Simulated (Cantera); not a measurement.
A perfectly stirred reactor is fed with 5.65 % C2H6, 19.8 % O2, 74.6 % N2, equivalence ratio 1.0, at 3750 Torr; it is adiabatic with a 523 K inlet, and is followed from long to short residence time, starting on the burning branch (τ in s: 0.22, 0.082, 0.03, 0.011, 0.0039, 0.0014, 0.00052, 0.00019, 6.9e-05, 2.5e-05).

Cantera simulation using GRI-Mech 3.0 (53 species, 325 reactions); the numbers are that mechanism's predictions, not measurements.

x: mole fraction; the columns are a selection and need not sum to one.

```tsv
τ (s)	T (K)	x C2H6	x O2	x NO	x C2H	x CO	x HCO	x CH2CO
0.22	2408	1.77e-8	0.00579	0.00286	7.76e-10	0.0128	7.02e-9	8.21e-9
0.082	2407	4.72e-8	0.00597	0.00261	2.06e-9	0.0129	1.11e-8	2.22e-8
0.030	2404	1.28e-7	0.00637	0.00214	5.49e-9	0.0132	2.22e-8	6.15e-8
0.011	2397	[?]	[?]	[?]	[?]	0.0140	[?]	[?]
0.0039	2378	9.55e-7	0.00841	0.00105	3.61e-8	0.0158	1.34e-7	5.12e-7
0.0014	2344	[?]	[?]	[?]	[?]	[?]	[?]	[?]
0.00052	2295	6.52e-6	0.0130	0.000455	1.59e-7	0.0228	9.03e-7	4.04e-6
0.00019	2231	1.65e-5	0.0164	0.000290	2.70e-7	0.0278	2.42e-6	1.03e-5
6.9e-5	2153	4.30e-5	0.0209	0.000178	4.19e-7	0.0340	6.65e-6	2.52e-5
2.5e-5	2048	0.000135	0.0286	9.29e-5	6.80e-7	0.0438	1.89e-5	6.80e-5
```

Question: What belongs in the gaps?

Answer: 
- 0.011, x C2H6: 3.45e-7
- 0.011, x O2: 0.00711
- 0.011, x NO: 0.00157
- 0.011, x C2H: 1.42e-8
- 0.011, x HCO: 5.19e-8
- 0.011, x CH2CO: 1.73e-7
- 0.0014, x C2H6: 2.57e-6
- 0.0014, x O2: 0.0104
- 0.0014, x NO: 0.000693
- 0.0014, x C2H: 8.21e-8
- 0.0014, x CO: 0.0188
- 0.0014, x HCO: 3.51e-7
- 0.0014, x CH2CO: 1.49e-6
